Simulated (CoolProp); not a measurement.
Vapour-liquid equilibrium of R134a (1) + CF3OCH3 (HFE-143m) (2) at 1950 kPa; x and y are mole fractions of (1).

Values from CoolProp's multi-fluid Helmholtz-energy mixture model, Tillner-Roth 1994 and Akasaka 2012; pair parameters Bell 2016.

```
x      bubble temperature, mixture model (°C)  bubble temperature, Raoult's law (°C)  y, mixture model  y, Raoult's law
-----  --------------------------------------  -------------------------------------  ----------------  ---------------
0.05                                     73.4                                   73.5             0.056            0.059
0.125                                    72.6                                   72.9             0.139            0.145
0.2                                      71.9                                   72.3             0.219            0.228
0.275                                    71.2                                   71.7             0.298            0.310
0.35                                     70.6                                   71.1             0.374            0.389
0.425                                    70.0                                   70.5             0.450            0.466
0.5                                      69.4                                   69.9             0.524            0.542
0.575                                    68.9                                   69.4             0.598            0.615
0.65                                     68.4                                   68.8             0.670            0.687
0.725                                    67.9                                   68.3             0.742            0.757
0.8                                      67.5                                   67.7             0.813            0.825
0.875                                    67.0                                   67.2             0.883            0.892
0.95                                     66.6                                   66.7             0.953            0.957
```

The largest gap from Raoult's law is -0.5 K in bubble temperature, at x = 0.425. No azeotrope shows between x = 0.05 and 0.95.

The pair parameters rest on a limited set of measurements; away from them the model extrapolates.
